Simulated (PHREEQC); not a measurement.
0.023 g of hydrous ferric oxide (600 m²/g; 0.2 weak and 0.005 strong sites per Fe, Dzombak-Morel constants, diffuse double layer) in 1 kg of water with 0.005 mol/kgw of an inert sodium salt and 1.3e-07 mol ZnCl2 and 1.4e-06 mol NaAsO2, at 25 °C; the pH is set by adding NaOH or the inert anion's acid. The system is closed to oxygen. CO2 from the air is kept out. Precipitation was switched off in this run.

The series has 17 steps of pH, from 3 to 9.

Computed with PHREEQC (ion-association model, wateq4f.dat).

Q: Near which pH is half of the Zn sorbed, and on which side is more sorbed?

A: Near pH 6.6, with more sorbed at higher pH.

The oxide is taken as insoluble; below pH 4 it would dissolve.
